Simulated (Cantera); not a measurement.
**Stirred combustor or abatement burner**

A perfectly stirred reactor is fed with C2H6 : O2 : N2 = 1 : 2.92 : 15 (molar parts), at 2.10 bar; it is adiabatic with a 675 K inlet, and is followed from long to short residence time, starting on the burning branch (τ in s: 0.064, 0.033, 0.017, 0.0091, 0.0048, 0.0025, 0.0013, 0.00068, 0.00036, 0.00019, 9.8e-05, 5.1e-05, 2.7e-05).

Model: GRI-Mech 3.0 (53 species, 325 reactions), integrated in Cantera.

```tsv
τ (s)	T (K)	x C2H6	x O2	x NO2	x N2O	x HCN	x C2H4	x OH
0.064	2152	3.66e-7	0.000205	9.18e-9	2.95e-8	2.82e-6	7.13e-7	0.00104
0.033	2146	6.45e-7	0.000320	1.14e-8	3.76e-8	3.83e-6	1.20e-6	0.00130
0.017	2138	1.12e-6	0.000497	1.39e-8	4.71e-8	5.02e-6	1.95e-6	0.00162
0.0091	2129	1.87e-6	0.000743	1.63e-8	5.70e-8	6.31e-6	2.99e-6	0.00197
0.0048	2117	3.15e-6	0.00110	1.86e-8	6.75e-8	7.83e-6	4.56e-6	0.00237
0.0025	2102	5.36e-6	0.00161	2.04e-8	7.79e-8	9.62e-6	6.91e-6	0.00280
0.0013	2083	9.22e-6	0.00230	2.13e-8	8.72e-8	1.18e-5	1.05e-5	0.00323
0.00068	2062	1.61e-5	0.00321	2.12e-8	9.50e-8	1.45e-5	1.61e-5	0.00359
0.00036	2038	2.86e-5	0.00446	2.00e-8	1.01e-7	1.83e-5	2.56e-5	0.00383
0.00019	2008	5.41e-5	0.00638	1.78e-8	1.07e-7	2.37e-5	4.46e-5	0.00387
9.8e-5	1962	0.000120	0.0102	1.46e-8	1.08e-7	3.20e-5	9.77e-5	0.00346
5.1e-5	675	0.0529	0.154	<1e-12	<1e-12	<1e-12	<1e-12	<1e-12
2.7e-5	675	0.0529	0.154	<1e-12	<1e-12	<1e-12	<1e-12	<1e-12
```
x: mole fraction; the columns are a selection and need not sum to one.
